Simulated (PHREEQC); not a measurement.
PHREEQC input (ion-association model, wateq4f.dat):

```
SOLUTION 1
  temp 8.3
  units mmol/kgw
  pH 7 charge
  Se(6) 37
  C(4) 0.27
  Na 0.27
END
```

Output:

```
Initial solution 1.

-----------------------------Solution composition------------------------------

	Elements           Molality       Moles

	C(4)              2.700e-04   2.700e-04
	Na                2.700e-04   2.700e-04
	Se(6)             3.700e-02   3.700e-02

----------------------------Description of solution----------------------------

                                       pH  =   1.310      Charge balance
                                       pe  =   4.000
                        Activity of water  =   0.998
                 Ionic strength (mol/kgw)  =   8.060e-02
                       Mass of water (kg)  =   1.000e+00
                 Total alkalinity (eq/kg)  =  -7.373e-02
                       Total CO2 (mol/kg)  =   2.700e-04
                       Temperature (°C)  =   8.30
                  Electrical balance (eq)  =   6.939e-18
 Percent error, 100*(Cat-|An|)/(Cat+|An|)  =   0.00
                               Iterations  =  10
                                  Total H  = 1.110862e+02
                                  Total O  = 5.565476e+01

----------------------------Distribution of species----------------------------

                                               Log       Log       Log    mole V
   Species          Molality    Activity  Molality  Activity     Gamma  cm³/mol

   H+              5.853e-02   4.903e-02    -1.233    -1.310    -0.077      0.00
   OH-             6.536e-14   5.115e-14   -13.185   -13.291    -0.106     (0)
   H2O             5.551e+01   9.984e-01     1.744    -0.001     0.000     18.02
C(4)          2.700e-04
   CO2             2.700e-04   2.751e-04    -3.569    -3.561     0.008     (0)
   HCO3-           2.301e-09   1.853e-09    -8.638    -8.732    -0.094     (0)
   NaHCO3          2.210e-13   2.251e-13   -12.656   -12.648     0.008     (0)
   CO3-2           2.779e-18   1.169e-18   -17.556   -17.932    -0.376     (0)
   NaCO3-          2.392e-21   1.927e-21   -20.621   -20.715    -0.094     (0)
H(0)          3.984e-14
   H2              1.992e-14   2.029e-14   -13.701   -13.693     0.008     (0)
Na            2.700e-04
   Na+             2.700e-04   2.160e-04    -3.569    -3.665    -0.097     (0)
   NaHCO3          2.210e-13   2.251e-13   -12.656   -12.648     0.008     (0)
   NaCO3-          2.392e-21   1.927e-21   -20.621   -20.715    -0.094     (0)
O(0)          0.000e+00
   O2              0.000e+00   0.000e+00   -70.714   -70.705     0.008     (0)
Se(6)         3.700e-02
   SeO4-2          2.180e-02   8.855e-03    -1.662    -2.053    -0.391     (0)
   HSeO4-          1.520e-02   1.214e-02    -1.818    -1.916    -0.098     (0)

------------------------------Saturation indices-------------------------------

  Phase               SI** log IAP   log K(281 K,   1 atm)

  CO2(g)           -2.32     -3.56   -1.24  CO2
  H2(g)           -10.62    -13.69   -3.07  H2
  H2O(g)           -1.97     -0.00    1.97  H2O
  Nahcolite       -11.69    -12.40   -0.71  NaHCO3
  Natron          -23.27    -25.27   -2.00  Na2CO3:10H2O
  O2(g)           -67.96    -70.71   -2.75  O2
  Thermonatrite   -25.51    -25.26    0.25  Na2CO3:H2O
  Trona           -37.65    -37.66   -0.01  NaHCO3:Na2CO3:2H2O

**For a gas, SI = log10(fugacity). Fugacity = pressure * phi / 1 atm.
  For ideal gases, phi = 1.
```

This is a speciation only: nothing precipitates in the calculation. Away from 25 °C the constants follow the database's enthalpies or fits; those with neither stay at their 25 °C values. Rows of some solids may be left out of the saturation table. The pe isn't typed and stays at its default of 4, so the indices of metals, sulfur and redox gases mean little. Solids whose constants lack an enthalpy keep their 25 °C log K in the table.
